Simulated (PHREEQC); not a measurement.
Consider water at 20 °C with 3.5 mmol/kgw HF and 8.6 mmol/kgw FeCl3. Closed to the air; pH follows from the charge balance.

Model: ion-association model, phreeqc.dat, run in PHREEQC.

Task: Give the saturation index SI = log(IAP/K) of Fe(OH)3(a) (Fe(OH)3), Goethite (FeOOH), Hematite (Fe2O3), before anything precipitates. Which could form?

Result: Fe(OH)3(a) -1.10; Goethite +4.61; Hematite +11.20. Supersaturated: Goethite, Hematite. (pH 2.32.)

Fluoro complexes past AlF4- and FeF3 are missing from the database.

A positive SI says that a solid can form, not how fast.
